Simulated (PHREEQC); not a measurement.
PHREEQC input (ion-association model, phreeqc.dat):

```
SOLUTION 1
  temp 90
  units mmol/kgw
  pH 7 charge
  C(4) 9.5
  Na 9.698
  B 0.396
  Cl 0.52
  K 0.52
END
```

Output (species under 1e-10 mol/kgw left out):

```
Initial solution 1.

-----------------------------Solution composition------------------------------

	Elements           Molality       Moles

	B                 3.960e-04   3.960e-04
	C(4)              9.500e-03   9.500e-03
	Cl                5.200e-04   5.200e-04
	K                 5.200e-04   5.200e-04
	Na                9.698e-03   9.698e-03

----------------------------Description of solution----------------------------

                                       pH  =   8.032      Charge balance
                                       pe  =   4.000
    Specific Conductance (µS/cm,  90°C)  = 2556
                        Density (g/cm³)  =   0.96589
                               Volume (L)  =   1.03621
                        Activity of water  =   1.000
                 Ionic strength (mol/kgw)  =   1.012e-02
                       Mass of water (kg)  =   1.000e+00
                 Total alkalinity (eq/kg)  =   9.698e-03
                       Total CO2 (mol/kg)  =   9.500e-03
                       Temperature (°C)  =  90.00
                  Electrical balance (eq)  =   2.594e-17
 Percent error, 100*(Cat-|An|)/(Cat+|An|)  =   0.00
                               Iterations  =   8
                                  Total H  = 1.110227e+02
                                  Total O  = 5.553577e+01

----------------------------Distribution of species----------------------------

                                               Log       Log       Log    mole V
   Species          Molality    Activity  Molality  Activity     Gamma  cm³/mol

   OH-             4.782e-05   4.237e-05    -4.320    -4.373    -0.053     -5.07
   H+              1.030e-08   9.289e-09    -7.987    -8.032    -0.045      0.00
   H2O             5.551e+01   9.997e-01     1.744    -0.000     0.000     18.66
B             3.960e-04
   H3BO3           3.341e-04   3.349e-04    -3.476    -3.475     0.001     42.04
   H2BO3-          6.189e-05   5.494e-05    -4.208    -4.260    -0.052     (0)
C(4)          9.500e-03
   HCO3-           9.027e-03   8.051e-03    -2.044    -2.094    -0.050     25.31
   CO2             1.782e-04   1.787e-04    -3.749    -3.748     0.001     38.10
   NaCO3-          1.662e-04   1.475e-04    -3.779    -3.831    -0.052     -1.64
   CO3-2           1.004e-04   6.351e-05    -3.998    -4.197    -0.199    -10.89
   NaHCO3          2.823e-05   2.829e-05    -4.549    -4.548     0.001      1.80
   (CO2)2          2.583e-09   2.589e-09    -8.588    -8.587     0.001     76.21
Cl            5.200e-04
   Cl-             5.200e-04   4.611e-04    -3.284    -3.336    -0.052     16.95
K             5.200e-04
   K+              5.200e-04   4.609e-04    -3.284    -3.336    -0.052     10.10
Na            9.698e-03
   Na+             9.504e-03   8.454e-03    -2.022    -2.073    -0.051      0.31
   NaCO3-          1.662e-04   1.475e-04    -3.779    -3.831    -0.052     -1.64
   NaHCO3          2.823e-05   2.829e-05    -4.549    -4.548     0.001      1.80

------------------------------Saturation indices-------------------------------

  Phase               SI** log IAP   log K(363 K,   1 atm)

  CO2(g)           -1.81     -3.75   -1.94  CO2
  H2(g)           -24.33    -27.44   -3.12  H2
  H2O(g)           -0.16     -0.00    0.16  H2O
  Halite           -7.02     -5.41    1.61  NaCl
  O2(g)           -17.15    -20.27   -3.11  O2
  Sylvite          -7.84     -6.67    1.17  KCl

**For a gas, SI = log10(fugacity). Fugacity = pressure * phi / 1 atm.
  For ideal gases, phi = 1.
```

Precipitation was switched off in this run. Complexes and solids missing from the database can't appear. At this temperature some constants are extrapolated from 25 °C, and those without enthalpy data are left unchanged. Rows of some solids may be left out of the saturation table. The pe isn't typed and stays at its default of 4, so the indices of metals, sulfur and redox gases mean little. Solids whose constants lack an enthalpy keep their 25 °C log K in the table.
